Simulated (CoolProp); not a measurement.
A single-stage vapour-compression cycle with the fluid: evaporating at 314.15 K (dew point), condensing at 359.15 K (bubble point), superheat 5 K, subcooling 5 K, compressor efficiency 0.85, no pressure losses. The same conditions are run with several fluids, on thermodynamics alone (safety and materials aside).

Values from CoolProp's reference Helmholtz-energy equation of state of each fluid (cyclopropane: Polt 1992; carbonyl sulfide: Lemmon 2006; CF3OCH3 (HFE-143m): Akasaka 2012; R245ca: Zhou 2016; R1224YDZ: Akasaka 2023; R1233zd(E): Akasaka 2022). The equations of Platzer and Polt are older, rougher fits.

```tsv
fluid	cooling COP	pressure ratio	discharge temperature (K)	refrigerating effect (kJ/kg)	volumetric capacity (kJ/m³)
cyclopropane	4.66	2.60	376.6	282	5810
carbonyl sulfide	4.25	2.43	395.9	166	8810
CF3OCH3 (HFE-143m)	4.12	2.81	367.7	102	4270
R245ca	4.91	3.71	359.2	142	1360
R1224YDZ	4.79	3.37	359.2	111	1700
R1233zd(E)	4.95	3.41	361.7	136	1600
```

The compression ends wet for: R245ca; R1224YDZ.
